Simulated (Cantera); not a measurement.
A perfectly stirred reactor is fed with C2H6 : O2 : N2 = 1 : 4.12 : 15.5 (molar parts), at 750 Torr; it is adiabatic with a 425 K inlet, and is followed from long to short residence time, starting on the burning branch (τ in s: 0.13, 0.051, 0.02, 0.0076, 0.003, 0.0011, 0.00044, 0.00017, 6.6e-05, 2.6e-05).

Computed with Cantera and GRI-Mech 3.0 (53 species, 325 reactions).

Task: What does this change do: pressure from 750 Torr to 1650 Torr?

Result: 
```csv
quantity,before,after
"blow-out, bracketed by the residence times tried","burning at 0.170 ms, out at 66.0 µs","burning at 66.0 µs, out at 26.0 µs"
x(C2H6) at τ = 0.130 s,1.99e-7,1.15e-7
x(O2) at τ = 0.130 s,0.0298,0.0291
x(H2) at τ = 0.130 s,0.00107,0.000688
x(H2O2) at τ = 0.130 s,8.02e-8,1.21e-7
x(CH3) at τ = 0.130 s,6.79e-7,4.25e-7
x(C2H6) at τ = 1.10 ms,1.35e-5,8.49e-6
x(O2) at τ = 1.10 ms,0.0377,0.0344
x(H2) at τ = 1.10 ms,0.00560,0.00331
x(H2O2) at τ = 1.10 ms,2.23e-7,2.77e-7
x(CH3) at τ = 1.10 ms,1.86e-5,1.23e-5
```

Task: What does this change do: C2H6 1 to 0.79 parts?

Result: 
| quantity | before | after |
|---|---|---|
| blow-out, bracketed by the residence times tried | burning at 0.170 ms, out at 66.0 µs | burning at 0.170 ms, out at 66.0 µs |
| x(C2H6) at τ = 0.130 s | 1.99e-7 | 6.27e-7 |
| x(O2) at τ = 0.130 s | 0.0298 | 0.0649 |
| x(H2) at τ = 0.130 s | 0.00107 | 0.000193 |
| x(H2O2) at τ = 0.130 s | 8.02e-8 | 6.35e-8 |
| x(CH3) at τ = 0.130 s | 6.79e-7 | 6.01e-7 |
| x(C2H6) at τ = 1.10 ms | 1.35e-5 | 2.17e-5 |
| x(O2) at τ = 1.10 ms | 0.0377 | 0.0681 |
| x(H2) at τ = 1.10 ms | 0.00560 | 0.00225 |
| x(H2O2) at τ = 1.10 ms | 2.23e-7 | 3.42e-7 |
| x(CH3) at τ = 1.10 ms | 1.86e-5 | 1.63e-5 |
